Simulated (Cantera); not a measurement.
Metals in furnace atmospheres: Pb + NH3 + CO

Input: 1 mol Pb, 0.42 mol NH3, 0.7 mol CO, held at 1330 Pa.

Equilibrium computed with Cantera from the NASA thermochemical tables; the gas is ideal and each condensed phase is pure. Candidate condensed phases: C, C6H6, C7H8, C8H18, H2O, Pb, PbO, PbO2, Pb3O4; 139 gas species. Rates play no part.

At 1198 K the condensed part is C(graphite) + Pb(l). At 1298 K the condensed part is Pb(l). From 1398 K to 1998 K nothing is condensed. The main Pb-bearing gas is Pb throughout.

```json
[
 {"T (K)": "1198", "x CO": "0.433", "x Pb": "0.0468", "x H2": "0.390", "x N2": "0.130", "x H": "1.03e-6", "x H2O": "5.98e-5", "x Pb2": "1.71e-6", "n C(graphite)": "9.58e-5", "n Pb(l)": "0.924"},
 {"T (K)": "1298", "x CO": "0.367", "x Pb": "0.192", "x H2": "0.331", "x N2": "0.110", "x H": "5.34e-6", "x H2O": "2.17e-5", "x Pb2": "1.79e-5", "n C(graphite)": "0", "n Pb(l)": "0.634"},
 {"T (K)": "1398", "x CO": "0.276", "x Pb": "0.394", "x H2": "0.248", "x N2": "0.0827", "x H": "2.04e-5", "x H2O": "1.30e-5", "x Pb2": "5.05e-5", "n C(graphite)": "0", "n Pb(l)": "0"},
 {"T (K)": "1498", "x CO": "0.276", "x Pb": "0.394", "x H2": "0.248", "x N2": "0.0827", "x H": "7.41e-5", "x H2O": "1.31e-5", "x Pb2": "3.55e-5", "n C(graphite)": "0", "n Pb(l)": "0"},
 {"T (K)": "1598", "x CO": "0.276", "x Pb": "0.394", "x H2": "0.248", "x N2": "0.0827", "x H": "0.000230", "x H2O": "1.32e-5", "x Pb2": "2.60e-5", "n C(graphite)": "0", "n Pb(l)": "0"},
 {"T (K)": "1698", "x CO": "0.275", "x Pb": "0.394", "x H2": "0.248", "x N2": "0.0826", "x H": "0.000623", "x H2O": "1.34e-5", "x Pb2": "1.98e-5", "n C(graphite)": "0", "n Pb(l)": "0"},
 {"T (K)": "1798", "x CO": "0.275", "x Pb": "0.393", "x H2": "0.247", "x N2": "0.0826", "x H": "0.00152", "x H2O": "1.35e-5", "x Pb2": "1.54e-5", "n C(graphite)": "0", "n Pb(l)": "0"},
 {"T (K)": "1898", "x CO": "0.275", "x Pb": "0.393", "x H2": "0.246", "x N2": "0.0825", "x H": "0.00336", "x H2O": "1.36e-5", "x Pb2": "1.23e-5", "n C(graphite)": "0", "n Pb(l)": "0"},
 {"T (K)": "1998", "x CO": "0.275", "x Pb": "0.392", "x H2": "0.244", "x N2": "0.0824", "x H": "0.00686", "x H2O": "1.36e-5", "x Pb2": "1.00e-5", "n C(graphite)": "0", "n Pb(l)": "0"}
]
```
x: gas mole fraction; n: condensed amount in mol.
